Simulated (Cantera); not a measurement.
Cantera run:

```python
import numpy as np
import cantera as ct

gas_names = """
    C CF CF2 CF3 CF4 CH CHF3 CH2 CH2F2 CH3 CH3F CH4 C2 C2F2 C2F4 C2H C2HF C2H2,acetylene C2H2,vinylidene
    C2H3,vinyl C2H4 C2H5 C2H6 C3 C3H3,propargyl C3H4,allene C3H4,propyne C3H4,cyclo- C3H5,allyl
    C3H6,propylene C3H6,cyclo- C3H7,n-propyl C3H7,i-propyl C3H8 C4 C4H2 C4H4,1,3-cyclo- C4H6,butadiene
    C4H6,2-butyne C4H6,cyclo- C4H8,1-butene C4H8,cis2-buten C4H8,tr2-butene C4H8,isobutene C4H8,cyclo-
    C4H9,n-butyl C4H9,i-butyl C4H9,s-butyl C4H9,t-butyl C4H10,isobutane C4H10,n-butane C5 C5H6,1,3cyclo-
    C5H8,cyclo- C5H10,1-pentene C5H10,cyclo- C5H11,pentyl C5H11,t-pentyl C5H12,n-pentane C5H12,i-pentane
    CH3C(CH3)2CH3 C6H2 C6H5,phenyl C6H6 C6H10,cyclo- C6H12,1-hexene C6H12,cyclo- C6H13,n-hexyl
    C7H7,benzyl C7H8 C7H14,1-heptene C7H15,n-heptyl C7H16,n-heptane C8H8,styrene C8H10,ethylbenz
    C8H16,1-octene C8H17,n-octyl C8H18,isooctane C8H18,n-octane C9H19,n-nonyl C10H8,naphthale
    C10H21,n-decyl C12H9,o-bipheny C12H10,bipheny F F2 H HF H2 H2F2 H3F3 H4F4 H5F5 H6F6 H7F7
""".split()
cond_names = """
    C(gr) C6H6(L) C7H8(L) C8H18(L),n-octa
""".split()


def load(file, names, dense=False):
    # The tables refer to 1 bar. Condensed volumes are neglected.
    table = {s.name: s for s in ct.Species.list_from_file(file)}
    out = []
    for n in names:
        d = dict(table[n].input_data)
        d["thermo"] = dict(d["thermo"], **{"reference-pressure": 1e5})
        if dense:
            d["equation-of-state"] = {"model": "constant-volume", "density": "1e6 g/cm^3"}
        out.append(ct.Species.from_dict(d))
    return out


gas = ct.Solution(thermo="ideal-gas", species=load("nasa_gas.yaml", gas_names))
cond = {s.name: ct.Solution(thermo="fixed-stoichiometry", species=[s], name=s.name)
        for s in load("nasa_condensed.yaml", cond_names, dense=True)}
atoms = {
    'CH2F2': {'C': 1, 'H': 2, 'F': 2},
    'CH4': {'C': 1, 'H': 4},
    'H2': {'H': 2},
}
top_T = {'C(gr)': 4500}  # K; cautious upper limits of use, not melting points


def equilibrate(T, P, feed):
    n = {}
    for name, mol in feed.items():
        for a, k in atoms[name].items():
            n[a] = n.get(a, 0.0) + k * mol
    gas.TPX = T, P, n
    mass = sum(n.values()) * gas.mean_molecular_weight
    gas.equilibrate("TP")
    valid = [c for c in cond.values() if c.min_temp <= T <= top_T.get(c.name, c.max_temp)]
    mix = ct.Mixture([(gas, mass / gas.mean_molecular_weight)] + [(c, 0.0) for c in valid])
    mix.T, mix.P = T, P
    mix.equilibrate("TP", solver="vcs", rtol=1e-11, max_steps=5000)
    return mix


results = []
feed = {'CH2F2': 1, 'CH4': 0.41, 'H2': 0.083}  # mol
for P in [1, 5.2, 27, 140, 720, 3700, 19000, 100000]:
    for T in [2573, 2623, 2673, 2723, 2773, 2823, 2873, 2923, 2973, 3023, 3073]:
        mix = equilibrate(T, P, feed)
        results.append((T, P, feed, dict(zip(mix.species_names, mix.species_moles))))

for T, P, feed, n in results:
    print(f"{T:7g} {P:10.4g}  " + (" + ".join(c for c in cond_names if n.get(c, 0) > 1e-12) or "gas only"))
```

It prints:

```
   2573          1  gas only
   2623          1  gas only
   2673          1  gas only
   2723          1  gas only
   2773          1  gas only
   2823          1  gas only
   2873          1  gas only
   2923          1  gas only
   2973          1  gas only
   3023          1  gas only
   3073          1  gas only
   2573        5.2  C(gr)
   2623        5.2  C(gr)
   2673        5.2  gas only
   2723        5.2  gas only
   2773        5.2  gas only
   2823        5.2  gas only
   2873        5.2  gas only
   2923        5.2  gas only
   2973        5.2  gas only
   3023        5.2  gas only
   3073        5.2  gas only
   2573         27  C(gr)
   2623         27  C(gr)
   2673         27  C(gr)
   2723         27  C(gr)
   2773         27  C(gr)
   2823         27  gas only
   2873         27  gas only
   2923         27  gas only
   2973         27  gas only
   3023         27  gas only
   3073         27  gas only
   2573        140  C(gr)
   2623        140  C(gr)
   2673        140  C(gr)
   2723        140  C(gr)
   2773        140  C(gr)
   2823        140  C(gr)
   2873        140  C(gr)
   2923        140  gas only
   2973        140  gas only
   3023        140  gas only
   3073        140  gas only
   2573        720  C(gr)
   2623        720  C(gr)
   2673        720  C(gr)
   2723        720  C(gr)
   2773        720  C(gr)
   2823        720  C(gr)
   2873        720  C(gr)
   2923        720  C(gr)
   2973        720  C(gr)
   3023        720  C(gr)
   3073        720  gas only
   2573       3700  C(gr)
   2623       3700  C(gr)
   2673       3700  C(gr)
   2723       3700  C(gr)
   2773       3700  C(gr)
   2823       3700  C(gr)
   2873       3700  C(gr)
   2923       3700  C(gr)
   2973       3700  C(gr)
   3023       3700  C(gr)
   3073       3700  C(gr)
   2573    1.9e+04  C(gr)
   2623    1.9e+04  C(gr)
   2673    1.9e+04  C(gr)
   2723    1.9e+04  C(gr)
   2773    1.9e+04  C(gr)
   2823    1.9e+04  C(gr)
   2873    1.9e+04  C(gr)
   2923    1.9e+04  C(gr)
   2973    1.9e+04  C(gr)
   3023    1.9e+04  C(gr)
   3073    1.9e+04  C(gr)
   2573      1e+05  C(gr)
   2623      1e+05  C(gr)
   2673      1e+05  C(gr)
   2723      1e+05  C(gr)
   2773      1e+05  C(gr)
   2823      1e+05  C(gr)
   2873      1e+05  C(gr)
   2923      1e+05  C(gr)
   2973      1e+05  C(gr)
   3023      1e+05  C(gr)
   3073      1e+05  C(gr)
```

These are equilibrium values from Cantera (NASA tables, ideal gas, pure condensed phases), not measurements of a reactor.
